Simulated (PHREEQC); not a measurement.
Predominance of Ag at 10 °C: total Ag 2e-06 mol/kgw, S(6) 0.025, in an inert sodium salt; pH is set by adding NaOH or an inert acid, and the ionic strength runs from 0.076 to 0.21 mol/kgw over the map. No CO2 enters from the air. The second axis is pe, inside the stability field of water, with full redox equilibrium. Only these solids could form: Ag2O, Ag2SO4, Acanthite, AgMetal.  Each point names the form that holds most of the Ag.

Equilibrium calculation in PHREEQC: ion-association model, wateq4f.dat.

Q: At pe = 3, how does the predominant form change with pH (grid from 1 to 13, step 1)?

A: Acanthite (solid) at pH 1 to 3; AgMetal (solid) at pH 4 to 13.

Q: At pe = -8, how does the predominant form change with pH (grid from 9 to 13, step 1)?

A: Acanthite (solid) at pH 9 to 11; AgMetal (solid) at pH 12 to 13.

Phases and species missing from the database can't appear, and slow reactions may keep a real system off this map. At this temperature some constants are extrapolated from 25 °C, and those without enthalpy data are left unchanged.
